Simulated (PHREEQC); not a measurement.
Predominance of Cd at 25 °C: total Cd 0.0005 mol/kgw, in an inert sodium salt; pH is set by adding NaOH or an inert acid, and the ionic strength runs from 0.0036 to 0.54 mol/kgw over the map. No CO2 enters from the air. The second axis is log10 of total C(4) in mol/kgw; Cd is present as Cd, under 0.21 atm of O2. Only these solids could form: Cd(OH)2, Otavite.  Each point names the form that holds most of the Cd.

Model: ion-association model, wateq4f.dat, run in PHREEQC.

```
log total C(4) | pH from 1 to 13 in steps of 0.75
    -1 | 11111122222222233
 -1.33 | 11111122222222233
 -1.67 | 11111122222222233
    -2 | 11111122222222233
 -2.33 | 11111122222222233
 -2.67 | 11111112222222333
    -3 | 11111112222222333
 -3.33 | 11111112222222333
 -3.67 | 11111111111333333
    -4 | 11111111111333333
 -4.33 | 11111111111333333
 -4.67 | 11111111111333333
    -5 | 11111111111333333
```

Key: 1 = Cd+2, 2 = Otavite (solid), 3 = Cd(OH)2 (solid).

Phases and species missing from the database can't appear, and slow reactions may keep a real system off this map.
